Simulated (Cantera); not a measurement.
Cantera run, input and output.

```python
import numpy as np
import cantera as ct

gas = ct.Solution("gri30.yaml")
gas.TPX = 400, 430000, {'C2H4': 1, 'O2': 3.37, 'N2': 12.7}
flame = ct.FreeFlame(gas, width=0.014)
flame.set_refine_criteria(ratio=3, slope=0.08, curve=0.16)
flame.transport_model = "mixture-averaged"
flame.solve(loglevel=0, auto=True)
z, T = flame.grid, flame.T
thick = (T[-1] - T[0]) / np.gradient(T, z).max()
show = ['C2H4', 'O2', 'OH', 'CH2CO', 'CH2', 'CO']
print(f"laminar burning velocity  {flame.velocity[0] * 100:.3f} cm/s")
print(f"burnt temperature         {T[-1]:.1f} K")
print(f"thermal thickness         {thick * 1e3:.4f} mm")
print(f"grid points               {len(z)}")
z0 = z[flame.heat_release_rate.argmax()]
print(f"{'z/mm':>9s}{'T/K':>9s}{'u/(m/s)':>9s}" + "".join(f"{s:>11s}" for s in show))
rows = []
for k in (-3, -2, -1.5, -1, -0.5, -0.25, 0, 0.25, 0.5, 1, 2, 4, 8):
    zz = z0 + k * thick
    rows.append([k * thick, np.interp(zz, z, T), np.interp(zz, z, flame.velocity),
                 *(np.interp(zz, z, flame.X[gas.species_index(s)]) for s in show)])
    print(f"{rows[-1][0] * 1e3:9.3f}{rows[-1][1]:9.1f}{rows[-1][2]:9.3f}" + "".join(f"{x:11.3e}" for x in rows[-1][3:]))
```

It prints:

```
laminar burning velocity  84.969 cm/s
burnt temperature         2379.3 K
thermal thickness         0.0747 mm
grid points               143
     z/mm      T/K  u/(m/s)       C2H4         O2         OH      CH2CO        CH2         CO
   -0.224    400.1    0.850  5.856e-02  1.974e-01  2.295e-12  9.189e-09  1.075e-20  3.460e-06
   -0.149    401.3    0.853  5.852e-02  1.972e-01  2.687e-10  1.946e-07  2.303e-17  4.196e-05
   -0.112    404.4    0.861  5.843e-02  1.968e-01  1.922e-09  8.633e-07  4.017e-16  1.483e-04
   -0.075    428.7    0.915  5.792e-02  1.948e-01  5.869e-08  1.044e-05  7.591e-14  1.035e-03
   -0.037    711.1    1.536  4.935e-02  1.724e-01  2.321e-05  3.668e-04  1.770e-08  1.326e-02
   -0.019   1147.3    2.512  3.049e-02  1.344e-01  3.774e-04  1.652e-03  4.044e-06  3.557e-02
    0.000   1588.0    3.518  8.762e-03  9.082e-02  1.744e-03  2.462e-03  3.152e-05  5.972e-02
    0.019   1826.5    4.056  8.154e-04  6.284e-02  4.356e-03  8.023e-04  2.923e-05  6.471e-02
    0.037   1924.0    4.254  2.974e-05  4.986e-02  6.502e-03  9.948e-05  4.223e-06  5.553e-02
    0.075   2027.6    4.443  3.232e-08  4.008e-02  7.952e-03  8.658e-07  3.040e-08  3.924e-02
    0.149   2142.8    4.654  2.329e-13  3.362e-02  8.038e-03  1.758e-10  6.598e-12  2.646e-02
    0.299   2244.0    4.842  7.857e-20  2.931e-02  7.006e-03  2.076e-15  3.845e-15  1.863e-02
    0.597   2318.1    4.977  1.433e-25  2.610e-02  5.667e-03  1.265e-18  7.006e-17  1.253e-02
```

Detailed kinetics in Cantera: GRI-Mech 3.0 (53 species, 325 reactions). GRI-Mech 3.0 was tuned for natural gas; its chemistry of ethylene as a main component is partial and can be far from experiment. Burning velocities carry a grid error of a few per cent, more on coarse grids.
